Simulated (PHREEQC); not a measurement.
Dissolve 0.065 mol HF, 0.018 mol H2SiF6, 3.7e-05 mol H3PO4 and 0.00029 mol HNO3 per kg of water at 25 °C. Closed to the air; pH follows from the charge balance.

Computed with PHREEQC (ion-association model, phreeqc.dat).

Give the saturation index SI = log(IAP/K) of Quartz (SiO2), Chalcedony (SiO2), before anything precipitates. Which could form?

Quartz -5.03; Chalcedony -5.46. All of them are undersaturated. (pH 1.49.)

SiF6-2 is the database's only silicon fluoride.
